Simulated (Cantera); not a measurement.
Input (Python, Cantera) and output of one run.

```python
import numpy as np
import cantera as ct

gas_names = """
    F FO FO2 F2 F2O FS2F,fluorodisu H HF HOF HO2 HSO3F H2 H2F2 H2O H2O2 H2S H2SO4 H3F3 H4F4 H5F5 H6F6
    H7F7 O OH O2 O3 S SF SF2 SF3 SF4 SF5 SF6 SH SO SOF2 SO2 SO2F2 SO3 S2 S2F2,thiothiony S2O S8
""".split()
cond_names = """
    H2O(s) H2O(L) H2SO4(L) S(cr1) S(cr2) S(L)
""".split()


# ... load() reads the species with a 1 bar reference pressure and builds the phases ...
atoms = {
    'HF': {'H': 1, 'F': 1},
    'SO2': {'S': 1, 'O': 2},
}
top_T = {}  # K; cautious upper limits of use, not melting points


# ... equilibrate(T, P, feed) seeds the gas with the atoms and calls Mixture.equilibrate('TP', solver="vcs", rtol=1e-11, max_steps=5000) ...
results = []
feed = {'HF': 1, 'SO2': 0.31}  # mol
T = 3198  # K
for P in [10, 84, 710, 6000, 50000, 420000, 3600000, 30000000]:
    mix = equilibrate(T, P, feed)
    results.append((T, P, feed, dict(zip(mix.species_names, mix.species_moles))))

top = {s: max(r[3][s] / sum(r[3][g] for g in gas_names) for r in results) for s in gas_names}
cols = sorted((s for s in top if top[s] > 1e-06), key=lambda s: -top[s])[:8]
seen = [c for c in cond_names if any(r[3].get(c, 0) > 1e-12 for r in results)]
print("log10 of partial pressures in bar; condensed amounts in mol")
print(f"{'P/Pa':>10s}" + "".join(f"{s[:9]:>10s}" for s in cols + seen))
for T, P, feed, n in results:
    ng = sum(n[g] for g in gas_names)
    print(f"{P:10.4g}" + "".join(f"{np.log10(max(n[s] / ng * P / 1e5, 1e-99)):10.3f}" for s in cols)
          + "".join(f"{n.get(c, 0):10.4g}" for c in seen))
```

Output:

```
log10 of partial pressures in bar; condensed amounts in mol
      P/Pa        HF         F         H         O       SO2         S        SO        O2
        10    -5.792    -4.480    -4.481    -4.669   -10.506    -4.970    -7.386    -7.999
        84    -4.092    -3.628    -3.633    -3.721    -7.664    -4.024    -5.491    -6.103
       710    -2.693    -2.917    -2.945    -2.793    -4.902    -3.118    -3.658    -4.248
      6000    -1.535    -2.289    -2.415    -2.064    -2.787    -2.459    -2.271    -2.790
     5e+04    -0.505    -1.662    -2.012    -1.558    -1.339    -2.024    -1.329    -1.778
   4.2e+05     0.466    -1.005    -1.699    -1.163    -0.192    -1.668    -0.578    -0.988
   3.6e+06     1.419    -0.318    -1.432    -0.813     0.840    -1.336     0.105    -0.287
     3e+07     2.349     0.354    -1.175    -0.486     1.806    -1.024     0.744     0.367
```

Method: chemical equilibrium by Gibbs-energy minimisation in Cantera with the NASA 1993 tables (ideal gas, pure condensed phases). The ideal-gas law is rough above about 30 bar. The tables' values for SOF2 are old estimates; treat these amounts as uncertain.
